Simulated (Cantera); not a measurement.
Premixed flame

A freely propagating, adiabatic, planar premixed flame of C₂H₆ : O₂ : N₂ = 1 : 2.92 : 9.04 (molar parts), equivalence ratio 1.2, unburnt at 400 K and 10.0 bar; mixture-averaged transport, grid criteria slope 0.08 and curve 0.16, no radiation.

Computed with Cantera and GRI-Mech 3.0 (53 species, 325 reactions). Burning velocities carry a grid error of a few per cent, more on coarse grids.

```json
[
 {"z (mm)": "-0.128", "T (K)": "400", "u (m/s)": "0.513", "x C₂H₆": "0.0771", "x O₂": "0.225", "x H₂O": "4.30e-5", "x CH₂": "<1e-8", "x CH₃": "<1e-8", "x CH₄": "9.75e-7"},
 {"z (mm)": "-0.0852", "T (K)": "402", "u (m/s)": "0.518", "x C₂H₆": "0.0768", "x O₂": "0.224", "x H₂O": "0.000446", "x CH₂": "<1e-8", "x CH₃": "<1e-8", "x CH₄": "1.09e-5"},
 {"z (mm)": "-0.0639", "T (K)": "414", "u (m/s)": "0.535", "x C₂H₆": "0.0764", "x O₂": "0.222", "x H₂O": "0.00225", "x CH₂": "<1e-8", "x CH₃": "<1e-8", "x CH₄": "5.86e-5"},
 {"z (mm)": "-0.0426", "T (K)": "511", "u (m/s)": "0.668", "x C₂H₆": "0.0736", "x O₂": "0.212", "x H₂O": "0.0147", "x CH₂": "<1e-8", "x CH₃": "1.13e-8", "x CH₄": "0.000431"},
 {"z (mm)": "-0.0213", "T (K)": "1040", "u (m/s)": "1.41", "x C₂H₆": "0.0497", "x O₂": "0.157", "x H₂O": "0.0705", "x CH₂": "<1e-8", "x CH₃": "5.72e-5", "x CH₄": "0.00253"},
 {"z (mm)": "-0.0107", "T (K)": "1528", "u (m/s)": "2.12", "x C₂H₆": "0.0196", "x O₂": "0.103", "x H₂O": "0.117", "x CH₂": "3.44e-6", "x CH₃": "0.00128", "x CH₄": "0.00447"},
 {"z (mm)": "0", "T (K)": "1971", "u (m/s)": "2.79", "x C₂H₆": "0.00106", "x O₂": "0.0491", "x H₂O": "0.157", "x CH₂": "7.17e-5", "x CH₃": "0.00212", "x CH₄": "0.00338"},
 {"z (mm)": "0.0107", "T (K)": "2190", "u (m/s)": "3.11", "x C₂H₆": "3.60e-6", "x O₂": "0.0196", "x H₂O": "0.175", "x CH₂": "5.70e-5", "x CH₃": "0.000510", "x CH₄": "0.000641"},
 {"z (mm)": "0.0213", "T (K)": "2270", "u (m/s)": "3.20", "x C₂H₆": "1.30e-8", "x O₂": "0.00871", "x H₂O": "0.180", "x CH₂": "9.82e-6", "x CH₃": "6.80e-5", "x CH₄": "6.77e-5"},
 {"z (mm)": "0.0426", "T (K)": "2337", "u (m/s)": "3.28", "x C₂H₆": "<1e-8", "x O₂": "0.00330", "x H₂O": "0.183", "x CH₂": "1.43e-7", "x CH₃": "1.02e-6", "x CH₄": "8.89e-7"},
 {"z (mm)": "0.0852", "T (K)": "2394", "u (m/s)": "3.35", "x C₂H₆": "<1e-8", "x O₂": "0.00141", "x H₂O": "0.185", "x CH₂": "<1e-8", "x CH₃": "<1e-8", "x CH₄": "<1e-8"},
 {"z (mm)": "0.170", "T (K)": "2431", "u (m/s)": "3.39", "x C₂H₆": "<1e-8", "x O₂": "0.000569", "x H₂O": "0.188", "x CH₂": "<1e-8", "x CH₃": "<1e-8", "x CH₄": "<1e-8"},
 {"z (mm)": "0.341", "T (K)": "2450", "u (m/s)": "3.42", "x C₂H₆": "<1e-8", "x O₂": "0.000239", "x H₂O": "0.190", "x CH₂": "<1e-8", "x CH₃": "<1e-8", "x CH₄": "<1e-8"}
]
```
x: mole fraction of selected species; z is measured from the peak of heat release.

```
Item                          Value
------------------------  ---------
laminar burning velocity  51.3 cm/s
thermal thickness         0.0426 mm
peak x(CH₂)                 8.72e-5
peak x(CH₃)                 0.00244
peak x(CH₄)                 0.00474
grid points                     156
```
